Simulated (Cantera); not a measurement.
A freely propagating, adiabatic, planar premixed flame of 4.62 % C2H6, 16.9 % O2, 78.5 % N2, equivalence ratio 0.96, unburnt at 648 K and 610000 Pa; mixture-averaged transport, grid criteria slope 0.08 and curve 0.16, no radiation.

Cantera simulation using GRI-Mech 3.0 (53 species, 325 reactions); the numbers are that mechanism's predictions, not measurements. Burning velocities carry a grid error of a few per cent, more on coarse grids.

Predict: laminar burning velocity; thermal thickness; peak x(OH); peak x(CO); peak x(C2H2).


```
Property                      Value
------------------------  ---------
laminar burning velocity  71.4 cm/s
thermal thickness         0.0853 mm
peak x(OH)                  0.00571
peak x(CO)                   0.0432
peak x(C2H2)               0.000787
```
